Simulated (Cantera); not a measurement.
Input (Python, Cantera) and output of one run.

```python
import numpy as np
import cantera as ct

gas_names = """
    C CCL CCL2 CCL3 CCL4 CH CHCL CHCL3 CH2 CH2CL2 CH3 CH3CL CH4 C2 C2CL2 C2CL4 C2CL6 C2H C2HCL
    C2H2,acetylene C2H2,vinylidene C2H3,vinyl C2H4 C2H5 C2H6 C3 C3H3,propargyl C3H4,allene C3H4,propyne
    C3H4,cyclo- C3H5,allyl C3H6,propylene C3H6,cyclo- C3H7,n-propyl C3H7,i-propyl C3H8 C4 C4H2
    C4H4,1,3-cyclo- C4H6,butadiene C4H6,2-butyne C4H6,cyclo- C4H8,1-butene C4H8,cis2-buten
    C4H8,tr2-butene C4H8,isobutene C4H8,cyclo- C4H9,n-butyl C4H9,i-butyl C4H9,s-butyl C4H9,t-butyl
    C4H10,isobutane C4H10,n-butane C5 C5H6,1,3cyclo- C5H8,cyclo- C5H10,1-pentene C5H10,cyclo-
    C5H11,pentyl C5H11,t-pentyl C5H12,n-pentane C5H12,i-pentane CH3C(CH3)2CH3 C6H2 C6H5,phenyl C6H6
    C6H10,cyclo- C6H12,1-hexene C6H12,cyclo- C6H13,n-hexyl C7H7,benzyl C7H8 C7H14,1-heptene
    C7H15,n-heptyl C7H16,n-heptane C8H8,styrene C8H10,ethylbenz C8H16,1-octene C8H17,n-octyl
    C8H18,isooctane C8H18,n-octane C9H19,n-nonyl C10H8,naphthale C10H21,n-decyl C12H9,o-bipheny
    C12H10,bipheny CL CL2 H HCL H2 Si SiC SiC2 SiC4H12 SiCL SiCL2 SiCL3 SiCL4 SiH SiHCL3 SiH2 SiH2CL2
    SiH3 SiH3CL SiH4 Si2 Si2C Si3
""".split()
cond_names = """
    C(gr) C6H6(L) C7H8(L) C8H18(L),n-octa Si(cr) Si(L) SiC(b)
""".split()


def load(file, names, dense=False):
    # The tables refer to 1 bar. Condensed volumes are neglected.
    table = {s.name: s for s in ct.Species.list_from_file(file)}
    out = []
    for n in names:
        d = dict(table[n].input_data)
        d["thermo"] = dict(d["thermo"], **{"reference-pressure": 1e5})
        if dense:
            d["equation-of-state"] = {"model": "constant-volume", "density": "1e6 g/cm^3"}
        out.append(ct.Species.from_dict(d))
    return out


gas = ct.Solution(thermo="ideal-gas", species=load("nasa_gas.yaml", gas_names))
cond = {s.name: ct.Solution(thermo="fixed-stoichiometry", species=[s], name=s.name)
        for s in load("nasa_condensed.yaml", cond_names, dense=True)}
atoms = {
    'CH3SiCl3': {'C': 1, 'H': 3, 'Si': 1, 'CL': 3},
    'HCl': {'H': 1, 'CL': 1},
    'H2': {'H': 2},
    'CH4': {'C': 1, 'H': 4},
}
top_T = {'C(gr)': 4500, 'SiC(b)': 3050}  # K; cautious upper limits of use, not melting points


def equilibrate(T, P, feed):
    n = {}
    for name, mol in feed.items():
        for a, k in atoms[name].items():
            n[a] = n.get(a, 0.0) + k * mol
    gas.TPX = T, P, n
    mass = sum(n.values()) * gas.mean_molecular_weight
    gas.equilibrate("TP")
    valid = [c for c in cond.values() if c.min_temp <= T <= top_T.get(c.name, c.max_temp)]
    mix = ct.Mixture([(gas, mass / gas.mean_molecular_weight)] + [(c, 0.0) for c in valid])
    mix.T, mix.P = T, P
    mix.equilibrate("TP", solver="vcs", rtol=1e-11, max_steps=5000)
    return mix


results = []
feed = {'CH3SiCl3': 1, 'HCl': 0.026, 'H2': 5, 'CH4': 0.5}  # mol
T = 1948  # K
P = 2500  # Pa
mix = equilibrate(T, P, feed)
results.append((T, P, feed, dict(zip(mix.species_names, mix.species_moles))))
print(gas.report(threshold=1e-06))
for i in range(1, mix.n_phases):
    print(f"{mix.phase(i).name:16s} {mix.phase_moles(i):12.5e} mol")
```

Result:

```
       temperature   1948 K
          pressure   2500 Pa
           density   0.0021549 kg/m^3
  mean mol. weight   13.961 kg/kmol
   phase of matter   gas

                          1 kg             1 kmol
                     ---------------   ---------------
          enthalpy         1.688e+06        2.3566e+07  J
   internal energy        5.2789e+05        7.3698e+06  J
           entropy             17531        2.4475e+05  J/K
    Gibbs function       -3.2463e+07       -4.5321e+08  J
 heat capacity c_p              2489             34748  J/K
 heat capacity c_v            1893.4             26434  J/K

                      mass frac. Y      mole frac. X     chem. pot. / RT
                     ---------------   ---------------   ---------------
               CH4        6.4155e-06        5.5829e-06           -49.665
    C2H2,acetylene        0.00067909        0.00036411           -28.897
                CL         0.0049741         0.0019589           -25.076
                 H        0.00042412         0.0058741           -11.739
               HCL           0.78468           0.30048           -36.815
                H2          0.097558           0.67559           -23.478
                Si        8.4124e-05        4.1817e-05           -8.8357
              SiC2        5.0349e-06         1.349e-06           -14.254
              SiCL        0.00042284        9.2914e-05           -33.912
             SiCL2           0.10867          0.015328           -58.989
             SiCL3         0.0023664        0.00024575           -84.065
             SiCL4        5.9791e-05        4.9136e-06           -109.14
               SiH        8.7064e-06         4.178e-06           -20.575
            SiHCL3        3.7593e-05         3.875e-06           -95.804
              SiH2        5.1369e-06        2.3825e-06           -32.314
     [  +94 minor]        1.4412e-05         3.604e-06

C(gr)             6.35798e-01 mol
Si(L)             0.00000e+00 mol
SiC(b)            8.57495e-01 mol
```

These are equilibrium values from Cantera (NASA tables, ideal gas, pure condensed phases), not measurements of a reactor. The feed counts by its element totals alone. The tables' values for SiCl3, SiCl are old estimates; treat these amounts as uncertain.
